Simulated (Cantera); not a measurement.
# Adiabatic ignition

An adiabatic, constant-pressure homogeneous reactor starts with 4.23 % C2H4, 20.1 % O2, 75.7 % N2, at 1700 K and 79000 Pa.

Model: GRI-Mech 3.0 (53 species, 325 reactions), integrated in Cantera. GRI-Mech 3.0 was tuned for natural gas; its chemistry of ethylene as a main component is partial and can be far from experiment.

```csv
t (s),T (K),x C2H4,x O2,x NO,x N2O,x OH,x CH2CO
9.00e-6,1700,0.0422,0.201,1.09e-12,6.32e-11,4.92e-6,1.77e-5
1.89e-5,1751,0.0305,0.188,1.01e-8,1.04e-8,0.00160,0.00384
3.98e-5,2346,<1e-12,0.0834,3.11e-5,2.22e-7,0.0187,7.87e-12
8.38e-5,2417,<1e-12,0.0783,0.000140,2.32e-7,0.0198,<1e-12
0.000176,2515,<1e-12,0.0780,0.000449,3.07e-7,0.0198,<1e-12
0.000371,2628,<1e-12,0.0772,0.00133,4.77e-7,0.0190,<1e-12
0.000781,2697,<1e-12,0.0757,0.00348,6.70e-7,0.0180,<1e-12
0.00164,2704,<1e-12,0.0738,0.00744,7.26e-7,0.0176,<1e-12
0.00346,2699,<1e-12,0.0714,0.0127,7.73e-7,0.0172,<1e-12
0.00727,2695,<1e-12,0.0697,0.0165,8.20e-7,0.0169,<1e-12
0.0153,2695,<1e-12,0.0693,0.0175,8.33e-7,0.0168,<1e-12
0.0322,2695,<1e-12,0.0693,0.0175,8.33e-7,0.0168,<1e-12
0.0678,2695,<1e-12,0.0693,0.0175,8.33e-7,0.0168,<1e-12
0.143,2695,<1e-12,0.0693,0.0175,8.33e-7,0.0168,<1e-12
0.300,2695,<1e-12,0.0693,0.0175,8.33e-7,0.0168,<1e-12
```
x: mole fraction; the columns are a selection and need not sum to one.

```json
{
  "time_of_steepest_temperature_rise": "24.3 µs",
  "temperature at 0.300 s": "2695 K",
  "equilibrium_temperature": "2695 K",
  "x(C2H4) at 0.300 s": "<1e-12 (gas-phase equilibrium <1e-12)",
  "x(O2) at 0.300 s": "0.0693 (gas-phase equilibrium 0.0693)",
  "x(NO) at 0.300 s": "0.0175 (gas-phase equilibrium 0.0175)"
}
```
